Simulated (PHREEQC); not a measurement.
Consider water at 23 °C with 0.0045 mol/kgw KOH, 0.0001 mol/kgw H4SiO4 and 0.0015 mol/kgw (CH3)4NCl. Closed to the air; pH follows from the charge balance.

Computed with PHREEQC (ion-association model, phreeqc.dat).

Q: Give the saturation index SI = log(IAP/K) of SiO2(a) (SiO2), Quartz (SiO2), Chalcedony (SiO2), before anything precipitates. Which could form?

A: SiO2(a) -3.14; Quartz -1.85; Chalcedony -2.29. All of them are undersaturated. (pH 11.67.)

(CH3)4N+ isn't in the database: it is added as a free cation with an ion size of 4 Å.
